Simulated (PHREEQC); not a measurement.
3 g of hydrous ferric oxide (600 m²/g; 0.2 weak and 0.005 strong sites per Fe, Dzombak-Morel constants, diffuse double layer) in 1 kg of water with 0.3 mol/kgw of an inert sodium salt and 0.00034 mol NaAsO2, at 25 °C; the pH is set by adding NaOH or the inert anion's acid. No oxygen is let in. The system is closed to CO2. Precipitation was switched off in this run.

The numbers come from PHREEQC with the ion-association model, wateq4f.dat.

| pH | As sorbed (%) | surface charge σ (C/m²) | surface potential ψ (mV) |
|---|---|---|---|
| 3 | 91.6 | 0.352 | 123 |
| 4.33 | 99.4 | [?] | [?] |
| 5 | 99.8 | [?] | 108 |
| 5.67 | 99.9 | [?] | 92 |
| 7 | 99.9 | 0.065 | 46 |
| 8.33 | 99.9 | -0.012 | -9 |
| 9 | 99.8 | -0.051 | -37 |
| 9.67 | 99.5 | -0.099 | [?] |
| 11 | 84.7 | -0.238 | -104 |

Q: What belongs in the gaps?

A: 
- 4.33, surface charge σ (C/m²): 0.318
- 4.33, surface potential ψ (mV): 118
- 5, surface charge σ (C/m²): 0.261
- 5.67, surface charge σ (C/m²): 0.186
- 9.67, surface potential ψ (mV): -63

Complexes and solids missing from the database can't appear. The oxide is taken as insoluble; below pH 4 it would dissolve.
